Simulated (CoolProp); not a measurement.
A simple Rankine cycle with isopentane: condensing at 320.15 K, boiler at 0.499 MPa, turbine inlet 361.8 K, turbine efficiency 0.9, pump efficiency 0.8, no recuperator. Each further row changes one setting.

Model: reference Helmholtz-energy equation of state, Lemmon 2006, in CoolProp. It is a short technical equation, of lower accuracy than the large ones.

```
case                             thermal efficiency (%)  net work (kJ/kg)  heat in (kJ/kg)  turbine exit temperature (K)  volume ratio over the turbine
-------------------------------  ----------------------  ----------------  ---------------  ----------------------------  -----------------------------
as stated                                           8.0              31.6              395                         339.2                           2.69
turbine inlet 381.8 K                               7.8              34.1              438                         359.8                           2.66
condensing temperature 312.15 K                     9.6              39.7              414                         334.0                           3.43
boiler pressure 0.349 MPa                           5.2              20.9              401                         348.1                           1.85
turbine efficiency 0.8                              7.1              28.1              395                         341.1                           2.71
```
